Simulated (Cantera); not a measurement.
An adiabatic, constant-pressure homogeneous reactor starts with CH₄ : C₂H₆ : C₃H₈ : O₂ : N₂ = 1 : 0.26 : 0.066 : 4.15 : 15.6 (molar parts), equivalence ratio 0.78, at 1425 K and 7500 Torr. Integrator tolerance rtol = 1e-08.

Detailed kinetics in Cantera: GRI-Mech 3.0 (53 species, 325 reactions).

| quantity | before | after |
|---|---|---|
| time of steepest temperature rise | 49.7 µs | 0.139 ms |
| temperature at 2.00 s | 2738 K | 2680 K |
| equilibrium temperature | 2738 K | 2680 K |
| x(CH₄) at 2.00 s | <1e-12 (gas-phase equilibrium <1e-12) | <1e-12 (gas-phase equilibrium <1e-12) |
| x(C₂H₆) at 2.00 s | <1e-12 (gas-phase equilibrium <1e-12) | <1e-12 (gas-phase equilibrium <1e-12) |
| x(C₃H₈) at 2.00 s | <1e-12 (gas-phase equilibrium <1e-12) | <1e-12 (gas-phase equilibrium <1e-12) |
| x(H₂O₂) at 2.00 s | 9.23e-7 (gas-phase equilibrium 9.23e-7) | 8.40e-7 (gas-phase equilibrium 8.40e-7) |
| x(HCO) at 2.00 s | 1.61e-8 (gas-phase equilibrium 1.61e-8) | 1.00e-8 (gas-phase equilibrium 1.00e-8) |
| x(C₂H) at 2.00 s | <1e-12 (gas-phase equilibrium <1e-12) | <1e-12 (gas-phase equilibrium <1e-12) |
| x(CH₂CO) at 2.00 s | <1e-12 (gas-phase equilibrium <1e-12) | <1e-12 (gas-phase equilibrium <1e-12) |

Problem. Name the change that produced these shifts.
(A) initial temperature 1425 to 1323 K
(B) pressure from 7500 Torr to 750 Torr
(C) C2H6 0.26 to 0.2 parts
(D) initial temperature 1425 to 1725 K

Solution. A, initial temperature 1425 to 1323 K
